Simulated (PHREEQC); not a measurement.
Part of a PHREEQC output (ion-association model, phreeqc.dat) (species under 1e-09 mol/kgw left out):

```
Initial solution 1.

-----------------------------Solution composition------------------------------

	Elements           Molality       Moles

	Cl                3.307e-02   3.307e-02
	Cu(2)             6.000e-04   6.000e-04
	K                 6.900e-05   6.900e-05
	S(6)              6.000e-04   6.000e-04

----------------------------Description of solution----------------------------

                                       pH  =   1.555      Charge balance
                                       pe  =   4.000
    Specific Conductance (µS/cm,  76°C)  = 29236
                        Density (g/cm³)  =   0.97494
                               Volume (L)  =   1.02704
                        Activity of water  =   0.999
                 Ionic strength (mol/kgw)  =   3.411e-02
                       Mass of water (kg)  =   1.000e+00
                 Total alkalinity (eq/kg)  =  -3.300e-02
                       Temperature (°C)  =  76.00
                  Electrical balance (eq)  =  -1.778e-12
 Percent error, 100*(Cat-|An|)/(Cat+|An|)  =  -0.00
                               Iterations  =   9
                                  Total H  = 1.110454e+02
                                  Total O  = 5.550862e+01

----------------------------Distribution of species----------------------------

                                               Log       Log       Log    mole V
   Species          Molality    Activity  Molality  Activity     Gamma  cm³/mol

   H+              3.249e-02   2.785e-02    -1.488    -1.555    -0.067      0.00
   H2O             5.551e+01   9.989e-01     1.744    -0.000     0.000     18.49
Cl            3.307e-02
   Cl-             3.290e-02   2.708e-02    -1.483    -1.567    -0.085     17.76
   CuCl+           1.605e-04   1.324e-04    -3.794    -3.878    -0.084     -6.72
   CuCl2           3.059e-06   3.083e-06    -5.514    -5.511     0.003     65.16
Cu(2)         6.000e-04
   Cu+2            4.339e-04   2.154e-04    -3.363    -3.667    -0.304    -27.48
   CuCl+           1.605e-04   1.324e-04    -3.794    -3.878    -0.084     -6.72
   CuCl2           3.059e-06   3.083e-06    -5.514    -5.511     0.003     65.16
   CuSO4           2.504e-06   2.524e-06    -5.601    -5.598     0.003     16.76
K             6.900e-05
   K+              6.896e-05   5.666e-05    -4.161    -4.247    -0.085     10.08
   KSO4-           4.330e-08   3.617e-08    -7.364    -7.442    -0.078     34.20
S(6)          6.000e-04
   HSO4-           5.087e-04   4.207e-04    -3.294    -3.376    -0.082     41.55
   SO4-2           8.878e-05   4.249e-05    -4.052    -4.372    -0.320     16.20
   CuSO4           2.504e-06   2.524e-06    -5.601    -5.598     0.003     16.76
   KSO4-           4.330e-08   3.617e-08    -7.364    -7.442    -0.078     34.20

------------------------------Saturation indices-------------------------------

  Phase               SI** log IAP   log K(349 K,   1 atm)

  H2(g)           -11.32    -14.45   -3.13  H2
  H2O(g)           -0.41     -0.00    0.40  H2O
  O2(g)           -46.33    -49.43   -3.10  O2
  Sylvite          -6.93     -5.81    1.12  KCl

**For a gas, SI = log10(fugacity). Fugacity = pressure * phi / 1 atm.
  For ideal gases, phi = 1.
```

**Question.** What share of the Cu does its main species hold, and what mean charge does dissolved Cu carry?

**Answer.** Cu+2 holds 72 % of the Cu; over all its species the charge per Cu is 1.71.

This is a speciation only: nothing precipitates in the calculation. Complexes and solids missing from the database can't appear. Away from 25 °C the constants follow the database's enthalpies or fits; those with neither stay at their 25 °C values. Rows of some solids may be left out of the saturation table. The pe isn't typed and stays at its default of 4, so the indices of metals, sulfur and redox gases mean little. Solids whose constants lack an enthalpy keep their 25 °C log K in the table.
